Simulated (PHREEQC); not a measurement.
PHREEQC input (ion-association model, wateq4f.dat):

```
SOLUTION 1
  temp 25
  units mmol/kgw
  pH 7 charge
  N(5) 0.72
  Pb 0.36
END
```

Output (species under 1e-10 mol/kgw left out):

```
Initial solution 1.

-----------------------------Solution composition------------------------------

	Elements           Molality       Moles

	N(5)              7.200e-04   7.200e-04
	Pb                3.600e-04   3.600e-04

----------------------------Description of solution----------------------------

                                       pH  =   5.610      Charge balance
                                       pe  =   4.000
                        Activity of water  =   1.000
                 Ionic strength (mol/kgw)  =   1.071e-03
                       Mass of water (kg)  =   1.000e+00
                 Total alkalinity (eq/kg)  =   2.800e-14
                       Temperature (°C)  =  25.00
                  Electrical balance (eq)  =   3.492e-13
 Percent error, 100*(Cat-|An|)/(Cat+|An|)  =   0.00
                               Iterations  =   6
                                  Total H  = 1.110124e+02
                                  Total O  = 5.550838e+01

----------------------------Distribution of species----------------------------

                                               Log       Log       Log    mole V
   Species          Molality    Activity  Molality  Activity     Gamma  cm³/mol

   H+              2.545e-06   2.457e-06    -5.594    -5.610    -0.015      0.00
   OH-             4.228e-09   4.074e-09    -8.374    -8.390    -0.016     (0)
   H2O             5.551e+01   1.000e+00     1.744    -0.000     0.000     18.07
N(5)          7.200e-04
   NO3-            7.168e-04   6.906e-04    -3.145    -3.161    -0.016     (0)
   PbNO3+          3.239e-06   3.122e-06    -5.490    -5.506    -0.016     (0)
Pb            3.600e-04
   Pb+2            3.542e-04   3.057e-04    -3.451    -3.515    -0.064     (0)
   PbNO3+          3.239e-06   3.122e-06    -5.490    -5.506    -0.016     (0)
   PbOH+           2.517e-06   2.426e-06    -5.599    -5.615    -0.016     (0)
   Pb2OH+3         2.312e-08   1.660e-08    -7.636    -7.780    -0.144     (0)
   Pb(OH)2         3.840e-10   3.840e-10    -9.416    -9.416     0.000     (0)

------------------------------Saturation indices-------------------------------

  Phase               SI** log IAP   log K(298 K,   1 atm)

  H2(g)           -19.22    -22.37   -3.15  H2
  H2O(g)           -1.51     -0.00    1.51  H2O
  Litharge         -5.02      7.70   12.72  PbO
  Massicot         -5.21      7.70   12.91  PbO
  Minium          -31.36     42.33   73.69  Pb3O4
  O2(g)           -44.75    -47.64   -2.89  O2
  Pb(OH)2          -0.45      7.70    8.15  Pb(OH)2
  Pb2O(OH)2       -10.79     15.41   26.20  PbO:Pb(OH)2
  Pb2O3           -26.41     34.63   61.04  Pb2O3
  PbMetal         -15.78    -11.51    4.27  Pb
  PbO:0.3H2O       -5.28      7.70   12.98  PbO:0.33H2O
  Plattnerite     -22.38     26.92   49.30  PbO2

**For a gas, SI = log10(fugacity). Fugacity = pressure * phi / 1 atm.
  For ideal gases, phi = 1.
```

No solid was allowed to form. Complexes and solids missing from the database can't appear. Rows of some solids may be left out of the saturation table. The pe isn't typed and stays at its default of 4, so the indices of metals, sulfur and redox gases mean little.
